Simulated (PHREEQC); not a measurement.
PHREEQC input (ion-association model, phreeqc.dat):

```
SOLUTION 1
  temp 40
  units mol/kgw
  pH 7 charge
  S(6) 0.15
  Mn(2) 0.15
  Cl 0.058
  Zn 0.029
END
```

Output (species under 1e-08 mol/kgw left out):

```
Initial solution 1.

-----------------------------Solution composition------------------------------

	Elements           Molality       Moles

	Cl                5.800e-02   5.800e-02
	Mn(2)             1.500e-01   1.500e-01
	S(6)              1.500e-01   1.500e-01
	Zn                2.900e-02   2.900e-02

----------------------------Description of solution----------------------------

                                       pH  =   5.660      Charge balance
                                       pe  =   4.000
    Specific Conductance (µS/cm,  40°C)  = 18760
                        Density (g/cm³)  =   1.01674
                               Volume (L)  =   1.00970
                        Activity of water  =   0.995
                 Ionic strength (mol/kgw)  =   3.488e-01
                       Mass of water (kg)  =   1.000e+00
                 Total alkalinity (eq/kg)  =   3.002e-14
                       Temperature (°C)  =  40.00
                  Electrical balance (eq)  =   7.370e-10
 Percent error, 100*(Cat-|An|)/(Cat+|An|)  =   0.00
                               Iterations  =   7
                                  Total H  = 1.110125e+02
                                  Total O  = 5.610623e+01

----------------------------Distribution of species----------------------------

                                               Log       Log       Log    mole V
   Species          Molality    Activity  Molality  Activity     Gamma  cm³/mol

   H+              2.835e-06   2.189e-06    -5.548    -5.660    -0.112      0.00
   OH-             2.032e-08   1.331e-08    -7.692    -7.876    -0.184     -2.80
   H2O             5.551e+01   9.950e-01     1.744    -0.002     0.000     18.16
Cl            5.800e-02
   Cl-             5.269e-02   3.520e-02    -1.278    -1.453    -0.175     18.86
   MnCl+           4.369e-03   3.047e-03    -2.360    -2.516    -0.157     -0.10
   ZnCl+           8.112e-04   5.438e-04    -3.091    -3.265    -0.174     -2.96
   MnCl2           4.320e-05   4.681e-05    -4.364    -4.330     0.035     70.76
   ZnCl2           1.959e-05   2.123e-05    -4.708    -4.673     0.035     77.90
   ZnOHCl          1.495e-06   1.620e-06    -5.825    -5.791     0.035     (0)
   ZnCl3-          1.363e-06   9.135e-07    -5.866    -6.039    -0.174     15.96
   MnCl3-          6.509e-07   4.539e-07    -6.187    -6.343    -0.157     44.35
   ZnCl4-2         7.631e-08   1.805e-08    -7.117    -7.744    -0.626    150.37
Mn(2)         1.500e-01
   Mn+2            7.890e-02   2.124e-02    -1.103    -1.673    -0.570    -16.90
   MnSO4           6.668e-02   7.226e-02    -1.176    -1.141     0.035     17.09
   MnCl+           4.369e-03   3.047e-03    -2.360    -2.516    -0.157     -0.10
   MnCl2           4.320e-05   4.681e-05    -4.364    -4.330     0.035     70.76
   MnOH+           1.140e-06   7.949e-07    -5.943    -6.100    -0.157     (0)
   MnCl3-          6.509e-07   4.539e-07    -6.187    -6.343    -0.157     44.35
S(6)          1.500e-01
   MnSO4           6.668e-02   7.226e-02    -1.176    -1.141     0.035     17.09
   SO4-2           6.360e-02   1.457e-02    -1.197    -1.837    -0.640     18.20
   ZnSO4           1.075e-02   1.165e-02    -1.968    -1.934     0.035     19.74
   Zn(SO4)2-2      4.478e-03   1.236e-03    -2.349    -2.908    -0.559      1.03
   HSO4-           6.045e-06   4.382e-06    -5.219    -5.358    -0.140     41.57
Zn            2.900e-02
   Zn+2            1.293e-02   3.057e-03    -1.888    -2.515    -0.626    -25.05
   ZnSO4           1.075e-02   1.165e-02    -1.968    -1.934     0.035     19.74
   Zn(SO4)2-2      4.478e-03   1.236e-03    -2.349    -2.908    -0.559      1.03
   ZnCl+           8.112e-04   5.438e-04    -3.091    -3.265    -0.174     -2.96
   ZnCl2           1.959e-05   2.123e-05    -4.708    -4.673     0.035     77.90
   ZnOH+           6.210e-06   4.501e-06    -5.207    -5.347    -0.140     (0)
   ZnOHCl          1.495e-06   1.620e-06    -5.825    -5.791     0.035     (0)
   ZnCl3-          1.363e-06   9.135e-07    -5.866    -6.039    -0.174     15.96
   ZnCl4-2         7.631e-08   1.805e-08    -7.117    -7.744    -0.626    150.37

------------------------------Saturation indices-------------------------------

  Phase               SI** log IAP   log K(313 K,   1 atm)

  H2(g)           -19.40    -22.53   -3.13  H2
  H2O(g)           -1.14     -0.00    1.14  H2O
  Hausmannite      -9.25     48.25   57.50  Mn3O4
  Manganite        -6.04     19.30   25.34  MnOOH
  O2(g)           -39.73    -42.71   -2.98  O2
  Pyrochroite      -5.56      9.64   15.20  Mn(OH)2
  Pyrolusite      -10.13     28.96   39.09  MnO2:H2O
  Zn(OH)2(e)       -2.70      8.80   11.50  Zn(OH)2

**For a gas, SI = log10(fugacity). Fugacity = pressure * phi / 1 atm.
  For ideal gases, phi = 1.
```

This is a speciation only: nothing precipitates in the calculation. Away from 25 °C the constants follow the database's enthalpies or fits; those with neither stay at their 25 °C values. Rows of some solids may be left out of the saturation table. The pe isn't typed and stays at its default of 4, so the indices of metals, sulfur and redox gases mean little. The printed conductance leaves out ions that have no diffusion coefficient in the database. Solids whose constants lack an enthalpy keep their 25 °C log K in the table.
